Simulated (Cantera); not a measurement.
Cantera with NASA thermochemical tables; ideal gases at 1 bar, condensed phases pure. Values are per mole of reaction as written; species without (g) are pure solids or liquids, kept so even where they would boil at 1 bar.

2 HCl(g) + 2 Cs(g) → H2(g) + 2 CsCl, with ΔH° = -854.0 kJ and ΔS° = -391.7 J/K at 300 K.

**Question.** How far is the shortcut ΔG° ≈ ΔH°(300 K) − T·ΔS°(300 K) from the full temperature-dependent value at 1023, 1073, 1123, 1173, 1223, 1273, 1323, 1373, 1423, 1473, 1523 K?

**Answer.** 
```tsv
T (K)	shortcut (kJ)	full (kJ)	difference (kJ)	difference in log10 K	condensed phases
1023	-453.2	-482.3	29.0	-1.48	CsCl(l)
1073	-433.7	-468.0	34.3	-1.67	CsCl(l)
1123	-414.1	-453.8	39.7	-1.85	CsCl(l)
1173	-394.5	-439.9	45.4	-2.02	CsCl(l)
1223	-374.9	-426.1	51.2	-2.19	CsCl(l)
1273	-355.3	-412.4	57.1	-2.34	CsCl(l)
1323	-335.7	-399.0	63.2	-2.50	CsCl(l)
1373	-316.1	-385.6	69.5	-2.64	CsCl(l)
1423	-296.6	-372.4	75.9	-2.79	CsCl(l)
1473	-277.0	-359.4	82.4	-2.92	CsCl(l)
1523	-257.4	-346.5	89.1	-3.06	CsCl(l)
```
The shortcut ignores heat capacities and the phase changes listed.
